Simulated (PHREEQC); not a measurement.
0.023 g of hydrous ferric oxide (600 m²/g; 0.2 weak and 0.005 strong sites per Fe, Dzombak-Morel constants, diffuse double layer) in 1 kg of water with 0.001 mol/kgw of an inert sodium salt and 3.8e-05 mol CdCl2 and 3.3e-06 mol CuSO4, at 25 °C; the pH is set by adding NaOH or the inert anion's acid. O2 is buffered at 0.21 atm. No CO2 enters from the air. Precipitation was switched off in this run.

All values are PHREEQC results (ion-association model, wateq4f.dat), not measurements.

### Question
Predict Cu sorbed (%), surface charge σ (C/m²), surface potential ψ (mV) at pH = 3, 3.75, 5.62, 6, 8.25.

### Answer
```csv
pH,Cu sorbed (%),surface charge σ (C/m²),surface potential ψ (mV)
3,0.0,0.225,226
3.75,0.1,0.127,210
5.62,43.4,0.025,131
6,70.1,0.018,116
8.25,78.3,0.004,41
```

Species that the database lacks are ignored. The database's constant for dissolved Cu(OH)2 is higher than later reviews accept. The oxide is taken as insoluble; below pH 4 it would dissolve.
